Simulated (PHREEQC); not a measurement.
Dissolve 120 mmol/kgw TMAH, 3.7 mmol/kgw K2SiO3 and 2.9 mmol/kgw K2CO3 at 25 °C. Closed to the air; pH follows from the charge balance.

The numbers come from PHREEQC with the ion-association model, wateq4f.dat.

**Question.** Give the saturation index SI = log(IAP/K) of Chalcedony (SiO2), SiO2(a) (SiO2), Quartz (SiO2), before anything precipitates. Which could form?

**Answer.** Chalcedony -2.49; SiO2(a) -3.33; Quartz -2.06. All of them are undersaturated. (pH 12.95.)

(CH3)4N+ isn't in the database: it is added as a free cation with an ion size of 4 Å.

A positive SI says that a solid can form, not how fast.
